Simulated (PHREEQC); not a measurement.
0.092 mol of Quartz (SiO2) reacts with 1 kg of water at 25 °C by the database's rate law, with 38 m² per mol, salt factor 1. Oxygen is held at 0.21 atm. The system is closed to CO2. Nothing may precipitate in this run.

The numbers come from PHREEQC with the ion-association model, phreeqc.dat.

Q: Predict dissolved Si (mol/kgw), SI of Quartz at time (s) = 2520000, 4000000, 6340000, 2.52e7, 6.34e7.

A: 
```csv
time (s),dissolved Si (mol/kgw),SI of Quartz
2520000,1.79e-7,-2.77
4000000,2.84e-7,-2.57
6340000,4.49e-7,-2.37
2.52e7,1.77e-6,-1.77
6.34e7,4.41e-6,-1.38
```

Species that the database lacks are ignored.
